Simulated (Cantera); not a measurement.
# Reactions in the system Cr-N-O

Standard-state values (1 bar) from the NASA 1993 polynomials, evaluated with Cantera. Values are per mole of reaction as written; species without (g) are pure solids or liquids, kept so even where they would boil at 1 bar.

3 NO2(g) + 2 CrN = 2 CrO3(g) + 5 N(g)

```
T (K)  ΔH° (kJ)  ΔS° (J/K)  ΔG° (kJ)  log10 K
-----  --------  ---------  --------  -------
300      1909.6      504.0    1758.5  -306.17
350      1909.9      504.9    1733.2  -258.67
500      1911.7      508.9    1657.2  -173.12
650      1913.2      511.7    1580.6  -127.02
800      1914.0      512.8    1503.8   -98.18
950      1914.0      512.8    1426.8   -78.45
1100     1913.4      512.2    1350.0   -64.10
1250     1912.3      511.3    1273.2   -53.20
1400     1910.6      510.0    1196.6   -44.64
1550     1908.4      508.5    1120.2   -37.75
1700     1905.7      506.9    1044.0   -32.08
```

3 NO2(g) + 5 Cr2O3 = 3 CrN + 7 CrO3(g)

```csv
T (K),ΔH° (kJ),ΔS° (J/K),ΔG° (kJ),log10 K
300,3170.5,854.4,2914.2,-507.40
350,3163.2,831.9,2872.1,-428.62
500,3148.8,797.1,2750.3,-287.31
650,3137.2,776.7,2632.3,-211.53
800,3124.9,759.8,2517.1,-164.35
950,3112.7,745.8,2404.2,-132.19
1100,3100.1,733.5,2293.3,-108.90
1250,3087.1,722.4,2184.1,-91.27
1400,3073.6,712.2,2076.5,-77.47
1550,3059.6,702.7,1970.4,-66.40
1700,3044.9,693.6,1865.7,-57.32
```

CrO3(g) + 3 CrN = 3 NO(g) + 4 Cr

| T (K) | ΔH° (kJ) | ΔS° (J/K) | ΔG° (kJ) | log10 K |
|---|---|---|---|---|
| 300 | 918.5 | 348.7 | 813.9 | -141.71 |
| 350 | 917.3 | 345.0 | 796.6 | -118.88 |
| 500 | 914.2 | 337.6 | 745.4 | -77.87 |
| 650 | 911.4 | 332.7 | 695.2 | -55.86 |
| 800 | 908.9 | 329.2 | 645.5 | -42.15 |
| 950 | 906.9 | 326.8 | 596.4 | -32.79 |
| 1100 | 905.8 | 325.8 | 547.4 | -25.99 |
| 1250 | 905.9 | 325.9 | 498.6 | -20.83 |
| 1400 | 907.4 | 327.0 | 449.6 | -16.77 |
| 1550 | 910.4 | 329.0 | 400.4 | -13.49 |
| 1700 | 915.0 | 331.8 | 350.9 | -10.78 |
